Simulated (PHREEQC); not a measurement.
Make-up at 81 °C: 0.0023 mol MgSO4 and 0.00048 mol SrBr2 per kg of water. Closed to the air; pH follows from the charge balance.

All values are PHREEQC results (ion-association model, phreeqc.dat), not measurements.

No solid was allowed to form.

Question: Estimate the ionic strength, specific conductance.

Answer: ionic strength 0.00715 mol/kgw; specific conductance 1140 µS/cm.

Question: In which forms is S present?

Answer: SO4-2 62 %, MgSO4 34 %, SrSO4 3.8 % of the S.

Saturation is exceeded, for instance for Celestite; the values hold only as long as no solid forms. At this temperature some constants are extrapolated from 25 °C, and those without enthalpy data are left unchanged.
